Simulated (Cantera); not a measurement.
## HF + SO2 + O2 (abatement and gas-phase synthesis)

Charge: 1 mol HF, a varied amount of SO2, 0.47 mol O2, at 700 K and 13.3 mbar.

Equilibrium computed with Cantera from the NASA thermochemical tables; the gas is ideal and each condensed phase is pure. Candidate condensed phases: H2O, H2SO4, S; 43 gas species. Rates play no part.

| n(SO2) (mol) | x HF | x O2 | x SO3 | x SO2 | x SO2F2 | x H2O | x HSO3F | x H2SO4 |
|---|---|---|---|---|---|---|---|---|
| 0.025 | 0.674 | 0.309 | 0.0155 | 0.000842 | 0.000531 | 0.000531 | 3.30e-5 | 5.43e-8 |
| 0.08 | 0.660 | 0.286 | 0.0491 | 0.00278 | 0.000928 | 0.000927 | 0.000103 | 3.01e-7 |
| 0.14 | 0.646 | 0.262 | 0.0844 | 0.00499 | 0.00119 | 0.00119 | 0.000173 | 6.64e-7 |
| 0.19 | 0.635 | 0.243 | 0.113 | 0.00692 | 0.00135 | 0.00135 | 0.000227 | 1.01e-6 |
| 0.25 | 0.622 | 0.220 | 0.145 | 0.00936 | 0.00150 | 0.00150 | 0.000286 | 1.44e-6 |
| 0.3 | 0.611 | 0.203 | 0.171 | 0.0115 | 0.00160 | 0.00160 | 0.000332 | 1.81e-6 |
| 0.36 | 0.599 | 0.182 | 0.201 | 0.0142 | 0.00170 | 0.00170 | 0.000381 | 2.26e-6 |
| 0.41 | 0.589 | 0.166 | 0.224 | 0.0167 | 0.00177 | 0.00177 | 0.000419 | 2.62e-6 |
| 0.47 | 0.578 | 0.147 | 0.251 | 0.0199 | 0.00184 | 0.00183 | 0.000461 | 3.05e-6 |
| 0.52 | 0.569 | 0.132 | 0.273 | 0.0227 | 0.00188 | 0.00188 | 0.000492 | 3.39e-6 |
| 0.58 | 0.558 | 0.114 | 0.297 | 0.0266 | 0.00193 | 0.00192 | 0.000525 | 3.78e-6 |
x: gas mole fraction; nothing condenses.

From 0.025 mol SO2 to 0.58 mol SO2 nothing is condensed.
